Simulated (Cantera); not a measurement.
## Reactions in the system N-Nb-O

Cantera with NASA thermochemical tables; ideal gases at 1 bar, condensed phases pure. Values are per mole of reaction as written; species without (g) are pure solids or liquids, kept so even where they would boil at 1 bar. NbO: taken at fixed stoichiometry.

NbO₂ → 2 O(g) + Nb

```csv
T (K),ΔH° (kJ),ΔS° (J/K),ΔG° (kJ),log10 K,condensed phases
1448,1279.4,292.4,856.0,-30.88,"NbO₂(s), Nb(s)"
1548,1278.3,291.7,826.8,-27.90,"NbO₂(s), Nb(s)"
1648,1277.2,291.0,797.6,-25.28,"NbO₂(s), Nb(s)"
1748,1276.2,290.4,768.6,-22.97,"NbO₂(s), Nb(s)"
1848,1275.2,289.9,739.6,-20.90,"NbO₂(s), Nb(s)"
1948,1274.4,289.4,710.6,-19.05,"NbO₂(s), Nb(s)"
2048,1273.6,289.0,681.7,-17.39,"NbO₂(s), Nb(s)"
2148,1272.8,288.7,652.8,-15.87,"NbO₂(s), Nb(s)"
2248,1179.4,245.7,627.0,-14.57,"NbO₂(l), Nb(s)"
```

6 NO(g) + 4 NbO → 2 Nb₂O₅ + 3 N₂(g)

| T (K) | ΔH° (kJ) | ΔS° (J/K) | ΔG° (kJ) | log10 K | condensed phases |
|---|---|---|---|---|---|
| 1448 | -2629.0 | -549.6 | -1833.2 | 66.13 | NbO(s), Nb₂O₅(s) |
| 1548 | -2626.1 | -547.7 | -1778.3 | 60.00 | NbO(s), Nb₂O₅(s) |
| 1648 | -2623.5 | -546.0 | -1723.6 | 54.63 | NbO(s), Nb₂O₅(s) |
| 1748 | -2621.2 | -544.7 | -1669.1 | 49.88 | NbO(s), Nb₂O₅(s) |
| 1848 | -2403.3 | -422.7 | -1622.2 | 45.85 | NbO(s), Nb₂O₅(l) |
| 1948 | -2389.9 | -415.6 | -1580.2 | 42.37 | NbO(s), Nb₂O₅(l) |
| 2048 | -2377.0 | -409.2 | -1539.0 | 39.25 | NbO(s), Nb₂O₅(l) |
| 2148 | -2364.4 | -403.1 | -1498.4 | 36.44 | NbO(s), Nb₂O₅(l) |
| 2248 | -2693.6 | -552.1 | -1452.5 | 33.75 | NbO(l), Nb₂O₅(l) |

3 N₂O(g) + 2 NbO → Nb₂O₅ + 3 N₂(g)

```csv
T (K),ΔH° (kJ),ΔS° (J/K),ΔG° (kJ),log10 K,condensed phases
1448,-1296.5,-23.8,-1261.9,45.52,"NbO(s), Nb₂O₅(s)"
1548,-1296.8,-24.1,-1259.5,42.50,"NbO(s), Nb₂O₅(s)"
1648,-1297.3,-24.4,-1257.1,39.84,"NbO(s), Nb₂O₅(s)"
1748,-1298.0,-24.8,-1254.7,37.49,"NbO(s), Nb₂O₅(s)"
1848,-1191.0,35.1,-1255.9,35.50,"NbO(s), Nb₂O₅(l)"
1948,-1186.2,37.6,-1259.5,33.77,"NbO(s), Nb₂O₅(l)"
2048,-1181.7,39.9,-1263.4,32.22,"NbO(s), Nb₂O₅(l)"
2148,-1177.4,42.0,-1267.5,30.82,"NbO(s), Nb₂O₅(l)"
2248,-1344.0,-33.4,-1268.9,29.48,"NbO(l), Nb₂O₅(l)"
```
